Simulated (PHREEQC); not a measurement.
Predominance of Fe at 40 °C: total Fe 2e-06 mol/kgw, in an inert sodium salt; pH is set by adding NaOH or an inert acid, and the ionic strength runs from 0.10 to 0.23 mol/kgw over the map. No CO2 enters from the air. The second axis is log10 of total F in mol/kgw; Fe is present as Fe(3), under 0.21 atm of O2. The run lets Goethite precipitate or redissolve, and no other solid.  Each point names the form that holds most of the Fe.

Equilibrium calculation in PHREEQC: ion-association model, wateq4f.dat.

```
log total F | pH from 1 to 9 in steps of 0.5
  -2.6 | ccdddaaaaaaaaaaaa
 -3.02 | cccdaaaaaaaaaaaaa
 -3.43 | cccaaaaaaaaaaaaaa
 -3.85 | bccaaaaaaaaaaaaaa
 -4.27 | bbaaaaaaaaaaaaaaa
 -4.68 | bbaaaaaaaaaaaaaaa
  -5.1 | bbaaaaaaaaaaaaaaa
 -5.52 | bbaaaaaaaaaaaaaaa
 -5.93 | bbaaaaaaaaaaaaaaa
 -6.35 | bbaaaaaaaaaaaaaaa
 -6.77 | bbaaaaaaaaaaaaaaa
 -7.18 | bbaaaaaaaaaaaaaaa
  -7.6 | bbaaaaaaaaaaaaaaa
```

Key: a = Goethite (solid), b = Fe+3, c = FeF+2, d = FeF2+.

Phases and species missing from the database can't appear, and slow reactions may keep a real system off this map. At this temperature some constants are extrapolated from 25 °C, and those without enthalpy data are left unchanged. Fluoro complexes past AlF4- and FeF3 are missing from the database.
